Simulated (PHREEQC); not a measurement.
Predominance of As at 25 °C: total As 6e-06 mol/kgw, S(6) 0.00086, in an inert sodium salt; pH is set by adding NaOH or an inert acid, and the ionic strength runs from 0.10 to 0.25 mol/kgw over the map. No CO2 enters from the air. The second axis is pe, inside the stability field of water, with full redox equilibrium; S(-2) is shut off. Solids allowed: Arsenolite, As_native. Others were left out.  Each point names the form that holds most of the As.

Computed with PHREEQC (ion-association model, wateq4f.dat).

### Question
At pe = -8.5, how does the predominant form change with pH (grid from 9 to 13, step 1)?

### Answer
As_native (solid) at pH 9 to 10; H2AsO3- at pH 11; AsO4-3 at pH 12 to 13.

### Question
At pe = 3.5, how does the predominant form change with pH (grid from 1 to 13, step 1)?

### Answer
H3AsO3 (aq) at pH 1 to 4; H2AsO4- at pH 5 to 6; HAsO4-2 at pH 7 to 11; AsO4-3 at pH 12 to 13.

Phases and species missing from the database can't appear, and slow reactions may keep a real system off this map.
